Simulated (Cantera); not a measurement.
# Reactions in the system C-Cl-Ti

Source: NASA polynomial tables (part measured, part estimated), evaluated in Cantera. Values are per mole of reaction as written; species without (g) are pure solids or liquids, kept so even where they would boil at 1 bar. TiC: taken at fixed stoichiometry.

4 TiCl3(g) + 3 TiC ⇌ 7 Ti + 3 CCl4(g)

```csv
T (K),ΔH° (kJ),ΔS° (J/K),ΔG° (kJ),log10 K
548,2428.2,-179.8,2526.8,-240.84
648,2430.4,-176.2,2544.6,-205.11
748,2433.1,-172.4,2562.0,-178.91
848,2436.3,-168.3,2579.0,-158.86
948,2440.2,-164.0,2595.7,-143.02
```

Ti + CCl4(g) ⇌ 2 Cl2(g) + TiC

```
T (K)  ΔH° (kJ)  ΔS° (J/K)  ΔG° (kJ)  log10 K
-----  --------  ---------  --------  -------
548       -90.0      125.5    -158.8    15.13
648       -90.8      124.2    -171.2    13.80
748       -91.6      123.0    -183.6    12.82
848       -92.5      121.8    -195.8    12.06
948       -93.5      120.7    -208.0    11.46
```

2 C + 2 TiCl3 ⇌ 3 Cl2(g) + 2 TiC

| T (K) | ΔH° (kJ) | ΔS° (J/K) | ΔG° (kJ) | log10 K |
|---|---|---|---|---|
| 548 | 1066.7 | 405.4 | 844.5 | -80.50 |
| 648 | 1063.4 | 399.9 | 804.3 | -64.83 |
| 748 | 1059.9 | 394.9 | 764.5 | -53.39 |
| 848 | 1056.2 | 390.2 | 725.3 | -44.67 |
| 948 | 1052.2 | 385.8 | 686.5 | -37.82 |
